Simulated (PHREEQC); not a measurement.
**Cooling-tower water (model solution)**

Model water analysis in mg/L, 25 °C, pH 7.39, pe 12.6: Na 276; K 0.000747; Ca 229; Mg 146; Cl 757; S(6) as SO4 391; Alkalinity as HCO3 407; Ba 2.75; Cd 7.07; B 3.38.

Valence states are taken as typed.

All values are PHREEQC results (ion-association model, wateq4f.dat), not measurements.

```
Item                           Value
--------------------  --------------
ionic strength        0.0454 mol/kgw
charge-balance error          -0.8 %
```

```json
[
 {"species": "Cl-", "molality": "0.0214", "activity": "0.0175", "log γ": "-0.087"},
 {"species": "Na+", "molality": "0.0119", "activity": "0.00989", "log γ": "-0.082"},
 {"species": "HCO3-", "molality": "0.00617", "activity": "0.00515", "log γ": "-0.079"},
 {"species": "Mg+2", "molality": "0.00508", "activity": "0.00252", "log γ": "-0.305"},
 {"species": "Ca+2", "molality": "0.00492", "activity": "0.00238", "log γ": "-0.315"},
 {"species": "SO4-2", "molality": "0.00266", "activity": "0.00126", "log γ": "-0.324"},
 {"species": "MgSO4", "molality": "0.000738", "activity": "0.000746", "log γ": "0.005"},
 {"species": "CaSO4", "molality": "0.000595", "activity": "0.000601", "log γ": "0.005"},
 {"species": "CO2", "molality": "0.000467", "activity": "0.000472", "log γ": "0.005"},
 {"species": "H3BO3", "molality": "0.000308", "activity": "0.000311", "log γ": "0.005"},
 {"species": "CaHCO3+", "molality": "0.000187", "activity": "0.000157", "log γ": "-0.077"},
 {"species": "MgHCO3+", "molality": "0.000185", "activity": "0.000152", "log γ": "-0.085"},
 {"species": "NaSO4-", "molality": "7.50e-5", "activity": "6.26e-5", "log γ": "-0.079"}
]
```

No solid was allowed to form. Examples of supersaturated solids here: Otavite, Barite. Others may be too. Complexes and solids missing from the database can't appear.
